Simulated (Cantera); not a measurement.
What does this Cantera script print?

```python
import numpy as np
import cantera as ct

gas = ct.Solution("gri30.yaml")
gas.TPX = 1675, 500000, {'C2H4': 1, 'O2': 1.3, 'N2': 4.9}
reactor = ct.IdealGasConstPressureReactor(gas, energy="on", clone=False)
net = ct.ReactorNet([reactor])
net.rtol, net.atol = 1e-08, 1e-16
show = ['C2H4', 'O2', 'CH4', 'C2H', 'OH', 'CH2O', 'CH2']
times = np.geomspace(1e-06, 0.4, 14)

steps = ct.SolutionArray(gas, extra=["t"])
rows = []
print(f"{'t/s':>10s}{'T/K':>9s}{'P/Pa':>11s}" + "".join(f"{s:>11s}" for s in show))
for t in times:
    while net.time < t:
        t_next = net.step()
        steps.append(gas.state, t=t_next)
    rows.append([np.interp(t, steps.t, y) for y in (steps.T, steps.P, *steps(*show).X.T)])
    print(f"{t:10.3e}{rows[-1][0]:9.1f}{rows[-1][1]:11.4g}" + "".join(f"{x:11.3e}" for x in rows[-1][2:]))
rate = np.gradient(steps.T, steps.t)
print("integrator steps:", len(steps.t))
if steps.T.max() > steps.T[0] + 200:
    print(f"time of steepest temperature rise: {steps.t[rate.argmax()]:.4e} s")
gas.TPX = 1675, 500000, {'C2H4': 1, 'O2': 1.3, 'N2': 4.9}
gas.equilibrate("HP")
print(f"equilibrium (HP): T = {gas.T:.1f} K  " + "  ".join(f"{s} {gas[s].X[0]:.3e}" for s in show))
```

Result:

```
       t/s      T/K       P/Pa       C2H4         O2        CH4        C2H         OH       CH2O        CH2
 1.000e-06   1674.9      5e+05  1.388e-01  1.805e-01  2.807e-07  2.174e-11  5.632e-07  3.451e-06  8.884e-10
 2.697e-06   1771.9      5e+05  1.086e-01  1.531e-01  7.945e-04  3.391e-06  1.092e-03  4.126e-03  6.708e-05
 7.275e-06   2881.6      5e+05  2.559e-05  7.194e-05  1.022e-03  1.287e-04  1.753e-03  3.647e-05  1.978e-04
 1.962e-05   2862.9      5e+05  2.700e-06  8.027e-06  3.560e-04  2.193e-05  1.276e-03  7.485e-06  5.713e-05
 5.293e-05   2837.4      5e+05  1.242e-09  9.959e-06  1.402e-06  6.119e-08  1.366e-03  1.056e-07  2.843e-07
 1.428e-04   2823.9      5e+05  2.441e-15  1.318e-05  6.040e-10  1.517e-13  1.551e-03  6.839e-08  1.837e-10
 3.851e-04   2825.6      5e+05  1.590e-15  1.363e-05  4.217e-10  1.013e-13  1.578e-03  6.814e-08  1.286e-10
 1.039e-03   2826.4      5e+05  1.507e-15  1.376e-05  4.019e-10  9.659e-14  1.585e-03  6.811e-08  1.227e-10
 2.802e-03   2826.5      5e+05  1.502e-15  1.377e-05  4.006e-10  9.630e-14  1.586e-03  6.811e-08  1.223e-10
 7.557e-03   2826.5      5e+05  1.502e-15  1.377e-05  4.006e-10  9.630e-14  1.586e-03  6.811e-08  1.223e-10
 2.038e-02   2826.5      5e+05  1.502e-15  1.377e-05  4.006e-10  9.630e-14  1.586e-03  6.811e-08  1.223e-10
 5.498e-02   2826.5      5e+05  1.502e-15  1.377e-05  4.006e-10  9.630e-14  1.586e-03  6.811e-08  1.223e-10
 1.483e-01   2826.5      5e+05  1.502e-15  1.377e-05  4.006e-10  9.630e-14  1.586e-03  6.811e-08  1.223e-10
 4.000e-01   2826.5      5e+05  1.502e-15  1.377e-05  4.006e-10  9.630e-14  1.586e-03  6.811e-08  1.223e-10
integrator steps: 1559
time of steepest temperature rise: 3.1644e-06 s
equilibrium (HP): T = 2826.5 K  C2H4 1.626e-15  O2 1.377e-05  CH4 4.407e-10  C2H 1.042e-13  OH 1.586e-03  CH2O 6.811e-08  CH2 1.316e-10
```

Detailed kinetics in Cantera: GRI-Mech 3.0 (53 species, 325 reactions). GRI-Mech 3.0 was tuned for natural gas; its chemistry of ethylene as a main component is partial and can be far from experiment.
